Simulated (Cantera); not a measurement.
Input (Python, Cantera) and output of one run.

```python
import numpy as np
import cantera as ct

gas_names = """
    Electron C C+ C- CF CF+ CF2 CF2+ CF3 CF3+ CF4 CH CH+ CHF3 CH2 CH2F2 CH3 CH3F CH4 C2 C2+ C2- C2F2
    C2F4 C2H C2HF C2H2,acetylene C2H2,vinylidene C2H3,vinyl C2H4 C2H5 C2H6 C3 C3H3,propargyl C3H4,allene
    C3H4,propyne C3H4,cyclo- C3H5,allyl C3H6,propylene C3H6,cyclo- C3H7,n-propyl C3H7,i-propyl C3H8 C4
    C4H2 C4H4,1,3-cyclo- C4H6,butadiene C4H6,2-butyne C4H6,cyclo- C4H8,1-butene C4H8,cis2-buten
    C4H8,tr2-butene C4H8,isobutene C4H8,cyclo- C4H9,n-butyl C4H9,i-butyl C4H9,s-butyl C4H9,t-butyl
    C4H10,isobutane C4H10,n-butane C5 C5H6,1,3cyclo- C5H8,cyclo- C5H10,1-pentene C5H10,cyclo-
    C5H11,pentyl C5H11,t-pentyl C5H12,n-pentane C5H12,i-pentane CH3C(CH3)2CH3 C6H2 C6H5,phenyl C6H6
    C6H10,cyclo- C6H12,1-hexene C6H12,cyclo- C6H13,n-hexyl C7H7,benzyl C7H8 C7H14,1-heptene
    C7H15,n-heptyl C7H16,n-heptane C8H8,styrene C8H10,ethylbenz C8H16,1-octene C8H17,n-octyl
    C8H18,isooctane C8H18,n-octane C9H19,n-nonyl C10H8,naphthale C10H21,n-decyl C12H9,o-bipheny
    C12H10,bipheny F F+ F- F2 H H+ H- HF H2 H2+ H2- H2F2 H3F3 H4F4 H5F5 H6F6 H7F7
""".split()
cond_names = """
    C(gr) C6H6(L) C7H8(L) C8H18(L),n-octa
""".split()


def load(file, names, dense=False):
    # The tables refer to 1 bar. Condensed volumes are neglected.
    table = {s.name: s for s in ct.Species.list_from_file(file)}
    out = []
    for n in names:
        d = dict(table[n].input_data)
        d["thermo"] = dict(d["thermo"], **{"reference-pressure": 1e5})
        if dense:
            d["equation-of-state"] = {"model": "constant-volume", "density": "1e6 g/cm^3"}
        out.append(ct.Species.from_dict(d))
    return out


gas = ct.Solution(thermo="ideal-gas", species=load("nasa_gas.yaml", gas_names))
cond = {s.name: ct.Solution(thermo="fixed-stoichiometry", species=[s], name=s.name)
        for s in load("nasa_condensed.yaml", cond_names, dense=True)}
atoms = {
    'CHF3': {'C': 1, 'H': 1, 'F': 3},
    'CH4': {'C': 1, 'H': 4},
}
top_T = {'C(gr)': 4500}  # K; cautious upper limits of use, not melting points


def equilibrate(T, P, feed):
    n = {}
    for name, mol in feed.items():
        for a, k in atoms[name].items():
            n[a] = n.get(a, 0.0) + k * mol
    gas.TPX = T, P, n
    mass = sum(n.values()) * gas.mean_molecular_weight
    gas.equilibrate("TP")
    valid = [c for c in cond.values() if c.min_temp <= T <= top_T.get(c.name, c.max_temp)]
    mix = ct.Mixture([(gas, mass / gas.mean_molecular_weight)] + [(c, 0.0) for c in valid])
    mix.T, mix.P = T, P
    mix.equilibrate("TP", solver="vcs", rtol=1e-11, max_steps=5000)
    return mix


results = []
feed = {'CHF3': 1, 'CH4': 0.34}  # mol
P = 1000  # Pa
for T in [2000, 2500, 3000, 3500, 4000, 4500, 5000]:
    mix = equilibrate(T, P, feed)
    results.append((T, P, feed, dict(zip(mix.species_names, mix.species_moles))))

top = {s: max(r[3][s] / sum(r[3][g] for g in gas_names) for r in results) for s in gas_names}
cols = sorted((s for s in top if top[s] > 1e-05), key=lambda s: -top[s])[:7]
seen = [c for c in cond_names if any(r[3].get(c, 0) > 1e-12 for r in results)]
print("log10 of partial pressures in bar; condensed amounts in mol")
print(f"{'T/K':>10s}" + "".join(f"{s[:9]:>10s}" for s in cols + seen))
for T, P, feed, n in results:
    ng = sum(n[g] for g in gas_names)
    print(f"{T:10.4g}" + "".join(f"{np.log10(max(n[s] / ng * P / 1e5, 1e-99)):10.3f}" for s in cols)
          + "".join(f"{n.get(c, 0):10.4g}" for c in seen))
```

It prints:

```
log10 of partial pressures in bar; condensed amounts in mol
       T/K        HF         F         H         C       CF4        C3       CF2     C(gr)
      2000    -2.039    -3.783    -7.220   -10.517    -3.344   -10.557    -3.625     1.159
      2500    -2.093    -2.802    -5.169    -6.779    -6.049    -6.304    -3.549     1.241
      3000    -2.175    -2.668    -3.319    -4.295    -9.934    -3.506    -4.554    0.8895
      3500    -2.687    -2.433    -2.582    -3.139   -12.768    -3.371    -5.618         0
      4000    -3.614    -2.360    -2.465    -2.747   -15.781    -4.699    -7.103         0
      4500    -4.467    -2.351    -2.455    -2.705   -18.576    -6.521    -8.617         0
      5000    -5.164    -2.349    -2.454    -2.701   -20.865    -8.068    -9.872         0
```

Cantera equilibrium calculation (NASA polynomials, part measured and part estimated; ideal gas, pure solids and liquids). Gases not in the tables: C2F6 and larger saturated fluorocarbons.
